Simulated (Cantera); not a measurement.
# Reactions in the system Cr-H-N

Cantera with NASA thermochemical tables; ideal gases at 1 bar, condensed phases pure. Values are per mole of reaction as written; species without (g) are pure solids or liquids, kept so even where they would boil at 1 bar.

3 H2(g) + 4 CrN → 2 Cr2N + 2 NH3(g)

| T (K) | ΔH° (kJ) | ΔS° (J/K) | ΔG° (kJ) | log10 K |
|---|---|---|---|---|
| 300 | 126.1 | -26.1 | 133.9 | -23.31 |
| 875 | 101.2 | -78.2 | 169.7 | -10.13 |
| 975 | 99.8 | -79.8 | 177.6 | -9.52 |
| 1075 | 99.0 | -80.6 | 185.6 | -9.02 |
| 1175 | 98.8 | -80.7 | 193.7 | -8.61 |
| 1275 | 99.2 | -80.4 | 201.8 | -8.27 |
| 1375 | 100.1 | -79.8 | 209.8 | -7.97 |
| 1475 | 101.5 | -78.8 | 217.7 | -7.71 |
| 1575 | 103.4 | -77.5 | 225.5 | -7.48 |
| 1675 | 105.7 | -76.1 | 233.2 | -7.27 |

3 H(g) + 2 CrN → NH3(g) + Cr2N

```tsv
T (K)	ΔH° (kJ)	ΔS° (J/K)	ΔG° (kJ)	log10 K
300	-591.0	-161.3	-542.6	94.47
875	-613.9	-207.1	-432.8	25.83
975	-616.4	-209.7	-411.9	22.07
1075	-618.5	-211.8	-390.8	18.99
1175	-620.2	-213.3	-369.6	16.43
1275	-621.6	-214.4	-348.2	14.26
1375	-622.6	-215.2	-326.7	12.41
1475	-623.3	-215.7	-305.2	10.81
1575	-623.8	-216.0	-283.6	9.40
1675	-623.9	-216.1	-262.0	8.17
```
